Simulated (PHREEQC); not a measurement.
# Brackish or sea water (model solution)

Synthetic water in mg/kgw, 20 °C, pH 7.01:

```csv
constituent,mg/kgw
Na,13200
K,53
Ca,374
Mg,1100
Cl,17400
S(6) as SO4,8580
Alkalinity as HCO3,0.058
Li,5.16
Ba,2.75
```

Valence states are taken as typed.

All values are PHREEQC results (Pitzer model, pitzer.dat), not measurements.

### Question
Give the saturation index SI = log(IAP/K) of Magnesite (MgCO3), Kieserite (MgSO4:H2O), Hexahydrite (MgSO4:6H2O), Epsomite (MgSO4:7H2O), before anything precipitates. Which could form?

### Answer
Magnesite -3.84; Kieserite -3.96; Hexahydrite -2.64; Epsomite -2.31. All of them are undersaturated.
